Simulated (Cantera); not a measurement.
A closed system holds: 1 mol CCl4, 0.052 mol H2, held at 1848.15 K and 3300 Pa.

Cantera equilibrium calculation (NASA polynomials, part measured and part estimated; ideal gas, pure solids and liquids). Candidate condensed phases: C, C6H6, C7H8, C8H18; 91 gas species. Equilibrium is a limit: real reactors are often held back by kinetics, nucleation or transport.

Base state: Cl 0.825, Cl2 0.145, HCl 0.0298, C2Cl2 3.33e-5 (mole fractions); condensed: C(graphite).

**Question.** What changes in the equilibrium state with this change: temperature from 1848.15 K to 1398 K?

**Answer.** 
```csv
species,before,after
Cl2,0.145,0.814
Cl,0.825,0.139
HCl,0.0298,0.0472
C2Cl2,3.33e-5,2.16e-6
"C(graphite), mol",1.000,1.000
```

**Question.** What changes in the equilibrium state with this change: H2 from 0.052 to 0.17 mol?

**Answer.** 
```json
[
 {"species": "Cl", "before": "0.825", "after": "0.776"},
 {"species": "Cl2", "before": "0.145", "after": "0.128"},
 {"species": "HCl", "before": "0.0298", "after": "0.0959"},
 {"species": "C2Cl2", "before": "3.33e-5", "after": "2.94e-5"},
 {"species": "C(graphite), mol", "before": "1.000", "after": "1.000"}
]
```
